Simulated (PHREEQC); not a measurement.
**Arsenic or selenium liquor: an equilibrium model**

Dissolve 0.033 mol H3AsO3, 0.019 mol NaHCO3 and 9.6e-05 mol NaCl per kg of water at 25 °C. Closed to the air; pH follows from the charge balance.

All values are PHREEQC results (ion-association model, wateq4f.dat), not measurements.

The pH is 7.55 and the ionic strength is 0.0190 mol/kgw. The total alkalinity is 19.0 meq/kg.

```csv
species,molality,activity,log γ
H3AsO3,0.0321,0.0322,0.002
Na+,0.0189,0.0166,-0.058
HCO3-,0.0178,0.0157,-0.056
CO2,0.000984,0.000988,0.002
H2AsO3-,0.000931,0.000812,-0.059
NaHCO3,0.000145,0.000146,0.002
Cl-,9.60e-5,8.35e-5,-0.060
CO3-2,4.40e-5,2.61e-5,-0.226
NaCO3-,9.19e-6,8.07e-6,-0.056
OH-,4.10e-7,3.56e-7,-0.061
H+,3.15e-8,2.81e-8,-0.050
```

Precipitation was switched off in this run.
